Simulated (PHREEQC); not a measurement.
PHREEQC input (ion-association model, phreeqc.dat):

```
SOLUTION 1
  temp 85
  units mol/kgw
  pH 7 charge
  Cl 0.580094
  Cu(2) 0.29
  S(6) 0.00057
  Na 0.00114
END
```

Output (species under 1e-12 mol/kgw left out):

```
Initial solution 1.

-----------------------------Solution composition------------------------------

	Elements           Molality       Moles

	Cl                5.801e-01   5.801e-01
	Cu(2)             2.900e-01   2.900e-01
	Na                1.140e-03   1.140e-03
	S(6)              5.700e-04   5.700e-04

----------------------------Description of solution----------------------------

                                       pH  =   3.600      Charge balance
                                       pe  =   4.000
    Specific Conductance (µS/cm,  85°C)  = 61089
                        Density (g/cm³)  =   1.00206
                               Volume (L)  =   1.03694
                        Activity of water  =   0.989
                 Ionic strength (mol/kgw)  =   4.267e-01
                       Mass of water (kg)  =   1.000e+00
                 Total alkalinity (eq/kg)  =  -9.400e-05
                       Temperature (°C)  =  85.00
                  Electrical balance (eq)  =   1.396e-12
 Percent error, 100*(Cat-|An|)/(Cat+|An|)  =   0.00
                               Iterations  =   9
                                  Total H  = 1.110130e+02
                                  Total O  = 5.550875e+01

----------------------------Distribution of species----------------------------

                                               Log       Log       Log    mole V
   Species          Molality    Activity  Molality  Activity     Gamma  cm³/mol

   H+              3.355e-04   2.509e-04    -3.474    -3.600    -0.126      0.00
   OH-             2.060e-09   1.262e-09    -8.686    -8.899    -0.213     -3.39
   H2O             5.551e+01   9.891e-01     1.744    -0.005     0.000     18.60
Cl            5.801e-01
   Cl-             3.472e-01   2.180e-01    -0.459    -0.661    -0.202     18.09
   CuCl+           1.892e-01   1.194e-01    -0.723    -0.923    -0.200     -6.09
   CuCl2           2.174e-02   2.398e-02    -1.663    -1.620     0.043     68.41
   CuCl3-          7.127e-05   4.495e-05    -4.147    -4.347    -0.200     (0)
   CuCl4-2         8.129e-07   1.561e-07    -6.090    -6.807    -0.717     (0)
Cu(2)         2.900e-01
   CuCl+           1.892e-01   1.194e-01    -0.723    -0.923    -0.200     -6.09
   Cu+2            7.844e-02   1.763e-02    -1.105    -1.754    -0.648    -26.69
   CuCl2           2.174e-02   2.398e-02    -1.663    -1.620     0.043     68.41
   CuSO4           2.575e-04   2.841e-04    -3.589    -3.546     0.043     17.11
   Cu2(OH)2+2      1.248e-04   3.010e-05    -3.904    -4.521    -0.618     (0)
   CuCl3-          7.127e-05   4.495e-05    -4.147    -4.347    -0.200     (0)
   CuOH+           1.102e-06   6.948e-07    -5.958    -6.158    -0.200     (0)
   CuCl4-2         8.129e-07   1.561e-07    -6.090    -6.807    -0.717     (0)
   Cu(OH)2         5.187e-09   5.723e-09    -8.285    -8.242     0.043     (0)
Na            1.140e-03
   Na+             1.140e-03   7.824e-04    -2.943    -3.107    -0.163      0.83
   NaSO4-          4.471e-07   3.009e-07    -6.350    -6.522    -0.172     15.43
S(6)          5.700e-04
   SO4-2           3.028e-04   5.592e-05    -3.519    -4.252    -0.734     18.75
   CuSO4           2.575e-04   2.841e-04    -3.589    -3.546     0.043     17.11
   HSO4-           9.212e-06   6.456e-06    -5.036    -5.190    -0.154     42.15
   NaSO4-          4.471e-07   3.009e-07    -6.350    -6.522    -0.172     15.43

------------------------------Saturation indices-------------------------------

  Phase               SI** log IAP   log K(358 K,   1 atm)

  H2(g)           -15.44    -18.57   -3.12  H2
  H2O(g)           -0.25     -0.00    0.25  H2O
  Halite           -5.38     -3.77    1.61  NaCl
  O2(g)           -36.03    -39.14   -3.11  O2

**For a gas, SI = log10(fugacity). Fugacity = pressure * phi / 1 atm.
  For ideal gases, phi = 1.
```

No solid was allowed to form. Complexes and solids missing from the database can't appear. At this temperature some constants are extrapolated from 25 °C, and those without enthalpy data are left unchanged. Rows of some solids may be left out of the saturation table. The pe isn't typed and stays at its default of 4, so the indices of metals, sulfur and redox gases mean little. The printed conductance leaves out ions that have no diffusion coefficient in the database. Solids whose constants lack an enthalpy keep their 25 °C log K in the table.
